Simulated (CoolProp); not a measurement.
A single-stage vapour-compression cycle with the fluid: evaporating at 253.15 K (dew point), condensing at 304.15 K (bubble point), superheat 10 K, subcooling 5 K, compressor efficiency 0.65, no pressure losses. The same conditions are run with several fluids, on thermodynamics alone (safety and materials aside).

Model: reference Helmholtz-energy equation of state of each fluid (R125: Lemmon 2005; propylene: Lemmon 2013; R1132(E): Akasaka 2024; cis-2-butene: Lemmon 2005; R1123: Akasaka 2020; R115: Lemmon 2016), in CoolProp.

| fluid | cooling COP | pressure ratio | discharge temperature (K) | refrigerating effect (kJ/kg) | volumetric capacity (kJ/m³) |
|---|---|---|---|---|---|
| R125 | 2.38 | 4.77 | ? | 96.8 | ? |
| propylene | ? | ? | 349.1 | ? | 1940 |
| R1132(E) | 2.52 | ? | 359.3 | 203 | 2680 |
| cis-2-butene | 2.79 | 6.96 | 351.7 | 350 | 339 |
| R1123 | 2.37 | 4.27 | 344.6 | 132 | ? |
| R115 | 2.42 | 4.75 | 319.1 | 77.0 | ? |

Q: What belongs in the gaps?

A: 
- R125, discharge temperature (K): 329.0
- R125, volumetric capacity (kJ/m³): 1960
- propylene, cooling COP: 2.61
- propylene, pressure ratio: 4.37
- propylene, refrigerating effect (kJ/kg): 307
- R1132(E), pressure ratio: 4.65
- R1123, volumetric capacity (kJ/m³): 3170
- R115, volumetric capacity (kJ/m³): 1290
